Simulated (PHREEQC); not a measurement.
Synthetic water in mg/kgw, 85 °C, pH 6.54, pe -0.3: Na 1690; K 225; Ca 107; Mg 369; Cl 2880; S(6) as SO4 1540; Alkalinity as HCO3 13.5; B 3.25; Fe(2) 0.758; Li 0.109; Ba 2.75.

Cl is adjusted to close the charge balance.
Valence states are taken as typed.

Equilibrium calculation in PHREEQC: ion-association model, wateq4f.dat.

This is a speciation only: nothing precipitates in the calculation.

### Question
Order these C species by the share of C that they hold, largest first: MgHCO3+, HCO3-, NaHCO3, CO2, CaHCO3+.

### Answer
HCO3- (63 %), CO2 (30 %), MgHCO3+ (4.1 %), NaHCO3 (1.4 %), CaHCO3+ (0.85 %)

The pH is 6.54 and the ionic strength 0.119 mol/kgw. Saturation is exceeded, for instance for Barite; the values hold only as long as no solid forms. Away from 25 °C the constants follow the database's enthalpies or fits; those with neither stay at their 25 °C values.
